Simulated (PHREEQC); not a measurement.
PHREEQC input (ion-association model, phreeqc.dat):

```
SOLUTION 1
  temp 40
  units mol/kgw
  pH 7 charge
  F 0.320222
  N(-3) 0.16
  Si 3.7e-05
  S(6) 0.0043
END
```

Output (species under 1e-08 mol/kgw left out):

```
Initial solution 1.

-----------------------------Solution composition------------------------------

	Elements           Molality       Moles

	F                 3.202e-01   3.202e-01
	N(-3)             1.600e-01   1.600e-01
	S(6)              4.300e-03   4.300e-03
	Si                3.700e-05   3.700e-05

----------------------------Description of solution----------------------------

                                       pH  =   3.077      Charge balance
                                       pe  =   4.000
    Specific Conductance (µS/cm,  40°C)  = 19720
                        Density (g/cm³)  =   0.99612
                               Volume (L)  =   1.01349
                        Activity of water  =   0.993
                 Ionic strength (mol/kgw)  =   1.622e-01
                       Mass of water (kg)  =   1.000e+00
                 Total alkalinity (eq/kg)  =  -1.688e-01
                       Temperature (°C)  =  40.00
                  Electrical balance (eq)  =  -5.722e-16
 Percent error, 100*(Cat-|An|)/(Cat+|An|)  =  -0.00
                               Iterations  =  20
                                  Total H  = 1.118211e+02
                                  Total O  = 5.552342e+01

----------------------------Distribution of species----------------------------

                                               Log       Log       Log    mole V
   Species          Molality    Activity  Molality  Activity     Gamma  cm³/mol

   H+              1.044e-03   8.372e-04    -2.981    -3.077    -0.096      0.00
   H2O             5.551e+01   9.926e-01     1.744    -0.003     0.000     18.16
F             3.202e-01
   HF              1.174e-01   1.218e-01    -0.930    -0.914     0.016     13.06
   F-              1.024e-01   7.349e-02    -0.990    -1.134    -0.144     -0.94
   HF2-            5.012e-02   3.759e-02    -1.300    -1.425    -0.125     22.91
   SiF6-2          3.700e-05   1.152e-05    -4.432    -4.938    -0.507     44.70
N(-3)         1.600e-01
   NH4+            1.585e-01   1.101e-01    -0.800    -0.958    -0.158     18.53
   NH4SO4-         1.533e-03   1.150e-03    -2.814    -2.939    -0.125     41.76
   NH3             1.975e-07   2.050e-07    -6.704    -6.688     0.016     24.80
S(6)          4.300e-03
   SO4-2           2.643e-03   8.108e-04    -2.578    -3.091    -0.513     17.39
   NH4SO4-         1.533e-03   1.150e-03    -2.814    -2.939    -0.125     41.76
   HSO4-           1.244e-04   9.327e-05    -3.905    -4.030    -0.125     41.39
Si            3.700e-05
   SiF6-2          3.700e-05   1.152e-05    -4.432    -4.938    -0.507     44.70

------------------------------Saturation indices-------------------------------

  Phase               SI** log IAP   log K(313 K,   1 atm)

  Chalcedony      -12.06    -15.44   -3.39  SiO2
  H2(g)           -14.24    -17.37   -3.13  H2
  H2O(g)           -1.14     -0.00    1.14  H2O
  NH3(g)           -8.19     -6.69    1.50  NH3
  O2(g)           -50.06    -53.05   -2.98  O2
  Quartz          -11.67    -15.44   -3.77  SiO2
  SiO2(a)         -12.85    -15.44   -2.59  SiO2

**For a gas, SI = log10(fugacity). Fugacity = pressure * phi / 1 atm.
  For ideal gases, phi = 1.
```

Precipitation was switched off in this run. Complexes and solids missing from the database can't appear. Away from 25 °C the constants follow the database's enthalpies or fits; those with neither stay at their 25 °C values. SiF6-2 is the database's only silicon fluoride. Rows of some solids may be left out of the saturation table. The pe isn't typed and stays at its default of 4, so the indices of metals, sulfur and redox gases mean little. The printed conductance leaves out ions that have no diffusion coefficient in the database. Solids whose constants lack an enthalpy keep their 25 °C log K in the table.
